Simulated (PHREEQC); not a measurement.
Part of a PHREEQC output (Pitzer model, pitzer.dat) (species under 1e-09 mol/kgw left out):

```
Initial solution 1.

-----------------------------Solution composition------------------------------

	Elements           Molality       Moles

	C(4)              2.800e-01   2.800e-01
	Na                5.600e-01   5.600e-01
	Si                2.600e-04   2.600e-04

----------------------------Description of solution----------------------------

                                       pH  =  11.578      Charge balance
                                       pe  =   4.000
    Specific Conductance (µS/cm,  20°C)  = 32011
                        Density (g/cm³)  =   1.02833
                               Volume (L)  =   1.00140
                        Activity of water  =   0.989
                 Ionic strength (mol/kgw)  =   8.359e-01
                       Mass of water (kg)  =   1.000e+00
                 Total alkalinity (eq/kg)  =   5.600e-01
                       Total CO2 (mol/kg)  =   2.800e-01
                       Temperature (°C)  =  20.00
                  Electrical balance (eq)  =  -1.137e-09
 Percent error, 100*(Cat-|An|)/(Cat+|An|)  =  -0.00
                               Iterations  =  17
                         Gamma iterations  =   4
                      Osmotic coefficient  =   0.75813
                         Density of water  =   0.99820
                                  Total H  = 1.110213e+02
                                  Total O  = 5.635115e+01

----------------------------Distribution of species----------------------------

                                                    MacInnes  MacInnes
                                MacInnes       Log       Log       Log    mole V
   Species          Molality    Activity  Molality  Activity     Gamma  cm³/mol

   OH-             3.890e-03   2.558e-03    -2.410    -2.592    -0.182     -2.62
   H2O             5.551e+01   9.885e-01     1.744    -0.005     0.000     18.05
C(4)          2.800e-01
   CO3-2           2.758e-01   3.771e-02    -0.559    -1.424    -0.864     -0.54
   HCO3-           4.175e-03   2.426e-03    -2.379    -2.615    -0.236     26.62
   CO2             1.388e-08   1.527e-08    -7.857    -7.816     0.041     34.19
Na            5.600e-01
   Na+             5.600e-01   3.262e-01    -0.252    -0.486    -0.235     -0.64
Si            2.600e-04
   H3SiO4-         2.301e-04   1.191e-04    -3.638    -3.924    -0.286     28.63
   H2SiO4-2        2.749e-05   2.190e-06    -4.561    -5.660    -1.099     (0)
   H4SiO4          2.394e-06   2.558e-06    -5.621    -5.592     0.029     52.53

------------------------------Saturation indices-------------------------------

  Phase               SI** log IAP   log K(293 K,   1 atm)

  Chalcedony       -1.97     -5.58   -3.61  SiO2
  CO2(g)           -6.41     -7.82   -1.41  CO2
  H2O(g)           -1.64     -0.01    1.63  H2O
  Nahcolite        -2.75    -13.49  -10.74  NaHCO3
  Natron           -1.62     -2.45   -0.82  Na2CO3:10H2O
  Quartz           -1.53     -5.58   -4.05  SiO2
  SiO2(a)          -2.88     -5.58   -2.71  SiO2
  Trona            -4.51    -15.89  -11.38  Na3H(CO3)2:2H2O

**For a gas, SI = log10(fugacity). Fugacity = pressure * phi / 1 atm.
  For ideal gases, phi = 1.
```

**Question.** What share of the Si does its main species hold, and what mean charge does dissolved Si carry?

**Answer.** H3SiO4- holds 89 % of the Si; over all its species the charge per Si is -1.10.

Precipitation was switched off in this run. Complexes and solids missing from the database can't appear. Rows of some solids may be left out of the saturation table. The pe isn't typed and stays at its default of 4, so the indices of metals, sulfur and redox gases mean little.
